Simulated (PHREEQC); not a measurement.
Predominance of Zn at 10 °C: total Zn 6e-08 mol/kgw, in an inert sodium salt; pH is set by adding NaOH or an inert acid, and the ionic strength runs from 0.10 to 0.60 mol/kgw over the map. No CO2 enters from the air. The second axis is log10 of total P in mol/kgw; Zn is present as Zn, under 0.21 atm of O2. Only these solids could form: Zincite(c), Zn3(PO4)2:4w.  Each point names the form that holds most of the Zn.

Equilibrium calculation in PHREEQC: ion-association model, wateq4f.dat.

```
log total P | pH from 1 to 13 in steps of 0.75
  -1.2 | 11111111111222334
 -1.53 | 11111111111222334
 -1.87 | 11111111111222334
  -2.2 | 11111111111222334
 -2.53 | 11111111111222334
 -2.87 | 11111111111222334
  -3.2 | 11111111111222334
 -3.53 | 11111111111222334
 -3.87 | 11111111111222334
  -4.2 | 11111111111222334
 -4.53 | 11111111111222334
 -4.87 | 11111111111222334
  -5.2 | 11111111111222334
```

Key: 1 = Zn+2, 2 = Zn(OH)2 (aq), 3 = Zn(OH)3-, 4 = Zn(OH)4-2.

Phases and species missing from the database can't appear, and slow reactions may keep a real system off this map. H3PO4, which wateq4f.dat lacks, is added to it with the constant of phreeqc.dat. Constants without temperature data keep their 25 °C values here. The database has no phosphate complexes of Zn.
